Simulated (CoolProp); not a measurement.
The fluid at 244 K and 2.33 MPa is throttled through a valve to 1.47 MPa with no heat exchange. The same conditions are run with several fluids, on thermodynamics alone (safety and materials aside).

Computed with CoolProp (reference Helmholtz-energy equation of state of each fluid (R125: Lemmon 2005; 1,2-dichloroethane: Thol 2015; R1234yf: Lemmon 2022; decamethylcyclopentasiloxane (D5): Thol 2019; n-butane: Bücker 2006)).

```tsv
fluid	temperature change (K)	final density (kg/m³)
R125	(withheld)	(withheld)
1,2-dichloroethane	+0.4	(withheld)
R1234yf	(withheld)	(withheld)
decamethylcyclopentasiloxane (D5)	+0.4	(withheld)
n-butane	+0.4	(withheld)
```

Some entries are withheld; supply them.


- R125, temperature change (K): +0.2
- R125, final density (kg/m³): 1450
- 1,2-dichloroethane, final density (kg/m³): 1320
- R1234yf, temperature change (K): +0.3
- R1234yf, final density (kg/m³): 1270
- decamethylcyclopentasiloxane (D5), final density (kg/m³): 1010
- n-butane, final density (kg/m³): 632
